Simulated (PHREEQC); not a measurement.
Part of a PHREEQC output (ion-association model, wateq4f.dat) (species under 1e-09 mol/kgw left out):

```
Initial solution 1.

-----------------------------Solution composition------------------------------

	Elements           Molality       Moles

	B                 1.100e-02   1.100e-02
	F                 6.492e-02   6.492e-02
	N(5)              5.500e-04   5.500e-04
	Si                3.200e-04   3.200e-04

----------------------------Description of solution----------------------------

                                       pH  =   1.918      Charge balance
                                       pe  =   4.000
                        Activity of water  =   0.999
                 Ionic strength (mol/kgw)  =   1.367e-02
                       Mass of water (kg)  =   1.000e+00
                 Total alkalinity (eq/kg)  =  -6.547e-02
                       Temperature (°C)  =  20.00
                  Electrical balance (eq)  =  -2.732e-15
 Percent error, 100*(Cat-|An|)/(Cat+|An|)  =  -0.00
                               Iterations  =  11
                                  Total H  = 1.110443e+02
                                  Total O  = 5.550820e+01

----------------------------Distribution of species----------------------------

                                               Log       Log       Log    mole V
   Species          Molality    Activity  Molality  Activity     Gamma  cm³/mol

   H+              1.335e-02   1.207e-02    -1.874    -1.918    -0.044      0.00
   H2O             5.551e+01   9.993e-01     1.744    -0.000     0.000     18.05
B             1.100e-02
   BF4-            1.074e-02   9.485e-03    -1.969    -2.023    -0.054     (0)
   BF3OH-          2.180e-04   1.925e-04    -3.662    -3.716    -0.054     (0)
   H3BO3           2.729e-05   2.737e-05    -4.564    -4.563     0.001     (0)
   BF2(OH)2-       1.508e-05   1.332e-05    -4.822    -4.876    -0.054     (0)
   BF(OH)3-        1.164e-08   1.028e-08    -7.934    -7.988    -0.054     (0)
F             6.492e-02
   HF              1.642e-02   1.647e-02    -1.785    -1.783     0.001     (0)
   BF4-            1.074e-02   9.485e-03    -1.969    -2.023    -0.054     (0)
   F-              1.122e-03   9.948e-04    -2.950    -3.002    -0.052     (0)
   H2F2            8.419e-04   8.445e-04    -3.075    -3.073     0.001     (0)
   SiF6-2          3.200e-04   2.026e-04    -3.495    -3.693    -0.199     (0)
   BF3OH-          2.180e-04   1.925e-04    -3.662    -3.716    -0.054     (0)
   HF2-            6.797e-05   6.028e-05    -4.168    -4.220    -0.052     (0)
   BF2(OH)2-       1.508e-05   1.332e-05    -4.822    -4.876    -0.054     (0)
   BF(OH)3-        1.164e-08   1.028e-08    -7.934    -7.988    -0.054     (0)
N(5)          5.500e-04
   NO3-            5.500e-04   4.868e-04    -3.260    -3.313    -0.053     (0)
Si            3.200e-04
   SiF6-2          3.200e-04   2.026e-04    -3.495    -3.693    -0.199     (0)
   H4SiO4          4.055e-09   4.068e-09    -8.392    -8.391     0.001     (0)

------------------------------Saturation indices-------------------------------

  Phase               SI** log IAP   log K(293 K,   1 atm)

  Chalcedony       -4.78     -8.39   -3.61  SiO2
  Cristobalite     -4.73     -8.39   -3.66  SiO2
  H2(g)           -11.84    -14.96   -3.13  H2
  H2O(g)           -1.64     -0.00    1.64  H2O
  O2(g)           -61.24    -64.09   -2.85  O2
  Quartz           -4.33     -8.39   -4.06  SiO2
  Silicagel        -5.32     -8.39   -3.07  SiO2
  SiO2(a)          -5.64     -8.39   -2.75  SiO2

**For a gas, SI = log10(fugacity). Fugacity = pressure * phi / 1 atm.
  For ideal gases, phi = 1.
```

### Question
What share of the F does its main species hold, and what mean charge does dissolved F carry?

### Answer
BF4- holds 66 % of the F; over all its species the charge per F is -0.20.

No solid was allowed to form. Complexes and solids missing from the database can't appear. SiF6-2 is the database's only silicon fluoride. Real BF4- forms and hydrolyses slowly; the run takes it at equilibrium. Rows of some solids may be left out of the saturation table. The pe isn't typed and stays at its default of 4, so the indices of metals, sulfur and redox gases mean little.
